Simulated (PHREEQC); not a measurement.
Solution (25 °C): 0.00049 mol NaAsO2, 0.0029 mol Na3PO4 and 0.00019 mol NaOH per kg of water. It is in equilibrium with CO2 at log p = 0 (atm). Otherwise closed; pH follows from the charge balance.

Computed with PHREEQC (ion-association model, wateq4f.dat).

Each row changes one thing in this solution. Precipitation was switched off in this run.

```tsv
case	pH	ionic strength (mol/kgw)	CO2 (mol/kgw)	HCO3- (mol/kgw)	NaHCO3 (mol/kgw)	CO3-2 (mol/kgw)	SI of Nahcolite (NaHCO3)	SI of Arsenolite (As2O3)
as made	5.58	0.00944	0.0340	0.00636	2.74e-5	1.53e-7	-3.76	-5.24
NaAsO2 from 0.00049 to 0.00245 mol/kgw	5.69	0.0114	0.0340	0.00828	4.24e-5	2.62e-7	-3.57	-3.84
NaOH from 0.00019 to 3.8e-05 mol/kgw	5.57	0.00929	0.0340	0.00622	2.64e-5	1.45e-7	-3.78	-5.24
Na3PO4 replaced by NaHS at the same molality	5.31	0.00358	0.0340	0.00327	5.78e-6	3.76e-8	-4.44	-14.34
diluted 10-fold with water	4.63	0.000963	0.0340	0.000672	3.31e-7	1.50e-9	-5.68	-7.24
diluted 2-fold with water	5.30	0.00471	0.0340	[?]	7.32e-6	3.70e-8	-4.34	-5.84
temperature from 25 to 45 °C	5.72	0.00949	[?]	0.00632	2.70e-5	2.83e-7	[?]	-5.57
```

Task: Some entries are withheld; supply them.

Result: 
- diluted 2-fold with water, HCO3- (mol/kgw): 0.00322
- temperature from 25 to 45 °C, CO2 (mol/kgw): 0.0214
- temperature from 25 to 45 °C, SI of Nahcolite (NaHCO3): -3.94

Species that the database lacks are ignored. Some of these states are supersaturated (in As2S3(am), Orpiment (slow to form), for instance). H3PO4, which wateq4f.dat lacks, is added to it with the constant of phreeqc.dat. Away from 25 °C the constants follow the database's enthalpies or fits; those with neither stay at their 25 °C values. The polysulfide entries of wateq4f.dat were taken out for this run.
